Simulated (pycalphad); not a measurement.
Source of the numbers: pycalphad with the COST 507 light-alloy database (1999); pressure 1 atm. The database dates from 1999; later assessments differ in places, in temperatures and in the compounds included. The system is extrapolated from its subsystems; higher-order compounds may be missing. Phase fractions are per mole of atoms.

Problem. Give the equilibrium state of Zr-76.3Al-18.9Si (at.%) at 1252 °C.

Solution. liquid, fraction 0.947, with 80.6 Al, 17.2 Si at.%; SIZR, fraction 0.053, with no Al, 50.0 Si at.%.

Problem. Give the equilibrium state of Zr-76.3Al-18.9Si (at.%) at 652 °C.

Solution. 
```
T = 925.00 K, P = 101325 Pa, N = 1 mol of atoms
G = -44917 J/mol, H = 20910 J/mol, S = 71.16 J/(mol K)  (SER reference)
chemical potentials (J/mol): Zr -203375, Al -38255, Si -31565
phase             fraction      x(Zr)      x(Al)      x(Si)
LIQUID              0.8562    8.3e-05     0.8911     0.1088
SI2ZR               0.1438     0.3333       none     0.6667
```

Database names, with the compositions (at.%) that they take in these runs: SIZR: Zr 50 Si 50; SI2ZR: Si 67 Zr 33. An entry "none" or "no" means that the model of the phase leaves that element out.
